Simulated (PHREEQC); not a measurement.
PHREEQC input (ion-association model, wateq4f.dat):

```
SOLUTION 1
  temp 25
  units mg/kgw
  pH 3.98
  pe 8.4
  Na 120 charge
  K 0.00918
  Ca 34.4
  Mg 13.3
  Cl 85.3
  S(6) 330 as SO4
  B 0.432
  Li 0.0891
  F 0.0165
  Zn 0.071
  Cu(2) 0.904
  Al 16.6
END
```

Output (species under 1e-10 mol/kgw left out):

```
Initial solution 1.

-----------------------------Solution composition------------------------------

	Elements           Molality       Moles

	Al                6.152e-04   6.152e-04
	B                 3.996e-05   3.996e-05
	Ca                8.583e-04   8.583e-04
	Cl                2.406e-03   2.406e-03
	Cu(2)             1.423e-05   1.423e-05
	F                 8.685e-07   8.685e-07
	K                 2.348e-07   2.348e-07
	Li                1.284e-05   1.284e-05
	Mg                5.471e-04   5.471e-04
	Na                4.453e-03   4.453e-03  Charge balance
	S(6)              3.435e-03   3.435e-03
	Zn                1.086e-06   1.086e-06

----------------------------Description of solution----------------------------

                                       pH  =   3.980
                                       pe  =   8.400
                        Activity of water  =   1.000
                 Ionic strength (mol/kgw)  =   1.208e-02
                       Mass of water (kg)  =   1.000e+00
                 Total alkalinity (eq/kg)  =  -1.238e-04
                       Temperature (°C)  =  25.00
                  Electrical balance (eq)  =   7.029e-12
 Percent error, 100*(Cat-|An|)/(Cat+|An|)  =   0.00
                               Iterations  =   8
                                  Total H  = 1.110127e+02
                                  Total O  = 5.552009e+01

----------------------------Distribution of species----------------------------

                                               Log       Log       Log    mole V
   Species          Molality    Activity  Molality  Activity     Gamma  cm³/mol

   H+              1.154e-04   1.047e-04    -3.938    -3.980    -0.042      0.00
   OH-             1.072e-10   9.558e-11    -9.970   -10.020    -0.050     (0)
   H2O             5.551e+01   9.998e-01     1.744    -0.000     0.000     18.07
Al            6.152e-04
   AlSO4+          4.157e-04   3.720e-04    -3.381    -3.429    -0.048     (0)
   Al+3            1.656e-04   6.892e-05    -3.781    -4.162    -0.381     (0)
   Al(SO4)2-       2.244e-05   2.008e-05    -4.649    -4.697    -0.048     (0)
   AlOH+2          1.007e-05   6.536e-06    -4.997    -5.185    -0.188     (0)
   AlF+2           8.669e-07   5.628e-07    -6.062    -6.250    -0.188     (0)
   Al(OH)2+        5.449e-07   4.891e-07    -6.264    -6.311    -0.047     (0)
   AlHSO4+2        5.407e-09   3.454e-09    -8.267    -8.462    -0.195     (0)
   Al(OH)3         6.862e-10   6.881e-10    -9.164    -9.162     0.001     (0)
   AlF2+           2.566e-10   2.303e-10    -9.591    -9.638    -0.047     (0)
B             3.996e-05
   H3BO3           3.996e-05   4.007e-05    -4.398    -4.397     0.001     (0)
   H2BO3-          2.479e-10   2.202e-10    -9.606    -9.657    -0.051     (0)
Ca            8.583e-04
   Ca+2            7.032e-04   4.562e-04    -3.153    -3.341    -0.188     (0)
   CaSO4           1.549e-04   1.554e-04    -3.810    -3.809     0.001     (0)
   CaHSO4+         1.066e-07   9.531e-08    -6.972    -7.021    -0.049     (0)
Cl            2.406e-03
   Cl-             2.406e-03   2.146e-03    -2.619    -2.668    -0.050     (0)
   CuCl+           4.886e-08   4.365e-08    -7.311    -7.360    -0.049     (0)
   ZnCl+           3.615e-09   3.229e-09    -8.442    -8.491    -0.049     (0)
Cu(2)         1.423e-05
   Cu+2            1.155e-05   7.556e-06    -4.937    -5.122    -0.184     (0)
   CuSO4           2.626e-06   2.633e-06    -5.581    -5.580     0.001     (0)
   CuCl+           4.886e-08   4.365e-08    -7.311    -7.360    -0.049     (0)
   CuOH+           8.076e-10   7.214e-10    -9.093    -9.142    -0.049     (0)
F             8.685e-07
   AlF+2           8.669e-07   5.628e-07    -6.062    -6.250    -0.188     (0)
   F-              9.157e-10   8.166e-10    -9.038    -9.088    -0.050     (0)
   AlF2+           2.566e-10   2.303e-10    -9.591    -9.638    -0.047     (0)
   HF              1.279e-10   1.282e-10    -9.893    -9.892     0.001     (0)
K             2.348e-07
   K+              2.320e-07   2.070e-07    -6.635    -6.684    -0.050     (0)
   KSO4-           2.765e-09   2.482e-09    -8.558    -8.605    -0.047     (0)
Li            1.284e-05
   Li+             1.275e-05   1.146e-05    -4.895    -4.941    -0.046     (0)
   LiSO4-          9.527e-08   8.541e-08    -7.021    -7.069    -0.047     (0)
Mg            5.471e-04
   Mg+2            4.339e-04   2.836e-04    -3.363    -3.547    -0.185     (0)
   MgSO4           1.132e-04   1.135e-04    -3.946    -3.945     0.001     (0)
Na            4.453e-03
   Na+             4.416e-03   3.953e-03    -2.355    -2.403    -0.048     (0)
   NaSO4-          3.768e-05   3.382e-05    -4.424    -4.471    -0.047     (0)
S(6)          3.435e-03
   SO4-2           2.646e-03   1.707e-03    -2.577    -2.768    -0.190     (0)
   AlSO4+          4.157e-04   3.720e-04    -3.381    -3.429    -0.048     (0)
   CaSO4           1.549e-04   1.554e-04    -3.810    -3.809     0.001     (0)
   MgSO4           1.132e-04   1.135e-04    -3.946    -3.945     0.001     (0)
   NaSO4-          3.768e-05   3.382e-05    -4.424    -4.471    -0.047     (0)
   Al(SO4)2-       2.244e-05   2.008e-05    -4.649    -4.697    -0.048     (0)
   HSO4-           1.942e-05   1.738e-05    -4.712    -4.760    -0.048     (0)
   CuSO4           2.626e-06   2.633e-06    -5.581    -5.580     0.001     (0)
   ZnSO4           2.231e-07   2.237e-07    -6.652    -6.650     0.001     (0)
   CaHSO4+         1.066e-07   9.531e-08    -6.972    -7.021    -0.049     (0)
   LiSO4-          9.527e-08   8.541e-08    -7.021    -7.069    -0.047     (0)
   AlHSO4+2        5.407e-09   3.454e-09    -8.267    -8.462    -0.195     (0)
   Zn(SO4)2-2      4.859e-09   3.104e-09    -8.313    -8.508    -0.195     (0)
   KSO4-           2.765e-09   2.482e-09    -8.558    -8.605    -0.047     (0)
Zn            1.086e-06
   Zn+2            8.546e-07   5.590e-07    -6.068    -6.253    -0.184     (0)
   ZnSO4           2.231e-07   2.237e-07    -6.652    -6.650     0.001     (0)
   Zn(SO4)2-2      4.859e-09   3.104e-09    -8.313    -8.508    -0.195     (0)
   ZnCl+           3.615e-09   3.229e-09    -8.442    -8.491    -0.049     (0)

------------------------------Saturation indices-------------------------------

  Phase               SI** log IAP   log K(298 K,   1 atm)

  Al(OH)3(a)       -3.02      7.78   10.80  Al(OH)3
  AlumK           -11.21    -16.38   -5.17  KAl(SO4)2:12H2O
  Alunite           0.57     -0.83   -1.40  KAl3(SO4)2(OH)6
  Antlerite       -10.50     -2.21    8.29  Cu3(OH)4SO4
  Atacamite        -8.31     -0.97    7.34  Cu2(OH)3Cl
  Basaluminite     -2.32     20.38   22.70  Al4(OH)10SO4
  Bianchite        -7.26     -9.02   -1.76  ZnSO4:6H2O
  Boehmite         -0.81      7.78    8.58  AlOOH
  Brochantite     -14.72      0.62   15.34  Cu4(OH)6SO4
  Brucite         -12.43      4.41   16.84  Mg(OH)2
  Chalcanthite     -5.25     -7.89   -2.64  CuSO4:5H2O
  Cu(OH)2          -5.80      2.84    8.64  Cu(OH)2
  CuF2            -22.68    -23.30   -0.62  CuF2
  CuF2:2H2O       -18.75    -23.30   -4.55  CuF2:2H2O
  CuOCuSO4        -16.58     -5.05   11.53  CuO:CuSO4
  CuSO4           -10.90     -7.89    3.01  CuSO4
  Diaspore          0.90      7.78    6.88  AlOOH
  Epsomite         -4.18     -6.32   -2.14  MgSO4:7H2O
  Fluorite        -10.92    -21.52  -10.60  CaF2
  Gibbsite         -0.33      7.78    8.11  Al(OH)3
  Goslarite        -7.06     -9.02   -1.96  ZnSO4:7H2O
  Gypsum           -1.53     -6.11   -4.58  CaSO4:2H2O
  H2(g)           -24.76    -27.91   -3.15  H2
  H2O(g)           -1.51     -0.00    1.51  H2O
  Halite           -6.65     -5.07    1.58  NaCl
  Jurbanite         0.28     -2.95   -3.23  AlOHSO4
  Langite         -16.17      0.62   16.79  Cu4(OH)6SO4:H2O
  Melanothallite  -14.19    -10.46    3.73  CuCl2
  Mirabilite       -6.46     -7.57   -1.11  Na2SO4:10H2O
  O2(g)           -33.67    -36.56   -2.89  O2
  Portlandite     -18.18      4.62   22.80  Ca(OH)2
  Tenorite         -4.78      2.84    7.62  CuO
  Thenardite       -7.39     -7.57   -0.18  Na2SO4
  Zincite(c)       -9.43      1.71   11.14  ZnO
  Zincosite       -12.03     -9.02    3.01  ZnSO4
  Zn(OH)2-a       -10.74      1.71   12.45  Zn(OH)2
  Zn(OH)2-b       -10.04      1.71   11.75  Zn(OH)2
  Zn(OH)2-c       -10.49      1.71   12.20  Zn(OH)2
  Zn(OH)2-e        -9.79      1.71   11.50  Zn(OH)2
  Zn(OH)2-g       -10.00      1.71   11.71  Zn(OH)2
  Zn2(OH)2SO4     -14.81     -7.31    7.50  Zn2(OH)2SO4
  Zn2(OH)3Cl      -18.43     -3.23   15.20  Zn2(OH)3Cl
  Zn3O(SO4)2      -35.35    -16.33   19.02  ZnO:2ZnSO4
  Zn4(OH)6SO4     -32.30     -3.90   28.40  Zn4(OH)6SO4
  Zn5(OH)8Cl2     -43.26     -4.76   38.50  Zn5(OH)8Cl2
  ZnCl2           -18.62    -11.59    7.03  ZnCl2
  ZnF2            -22.91    -24.43   -1.52  ZnF2
  ZnMetal         -48.81    -23.05   25.76  Zn
  ZnO(a)           -9.60      1.71   11.31  ZnO
  ZnSO4:H2O        -8.45     -9.02   -0.57  ZnSO4:H2O

**For a gas, SI = log10(fugacity). Fugacity = pressure * phi / 1 atm.
  For ideal gases, phi = 1.
```

Precipitation was switched off in this run. Species that the database lacks are ignored. Real BF4- forms and hydrolyses slowly; the run takes it at equilibrium. Fluoro complexes past AlF4- and FeF3 are missing from the database. Rows of some solids may be left out of the saturation table.
